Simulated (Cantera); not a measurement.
Charge: 1 mol SiC, a varied amount of N₂O, 2.4 mol N₂, at 10.0 mbar.

Cantera equilibrium calculation (NASA polynomials, part measured and part estimated; ideal gas, pure solids and liquids). Candidate condensed phases: C, Si, SiC, SiO₂, Si₂N₂O, Si₃N₄; 34 gas species. Mutual solubility and eutectic melting of coexisting phases are not modelled. The tables hold silica as quartz up to 1696 K and as liquid above; real silica turns to tridymite and cristobalite and melts near 1996 K. Kinetics and transport are ignored.

What condenses at these points (T in K, n(N₂O) in mol): (1650, 1.6); (1400, 2.3); (1400, 0.18); (1750, 2.3); (1250, 0.38); (1800, 0.13); (1850, 0.18); (1400, 0.38)?


```tsv
T (K)	n(N₂O) in mol	condensed phases	Si condensed (%)
1650	1.6	Si₂N₂O	80.0
1400	2.3	SiO₂ + Si₂N₂O	100.0
1400	0.18	C + SiC + Si₂N₂O	100.0
1750	2.3	SiO₂	30.0
1250	0.38	C + Si₂N₂O + Si₃N₄	100.0
1800	0.13	SiC	93.5
1850	0.18	SiC	91.0
1400	0.38	C + SiC + Si₂N₂O	100.0
```
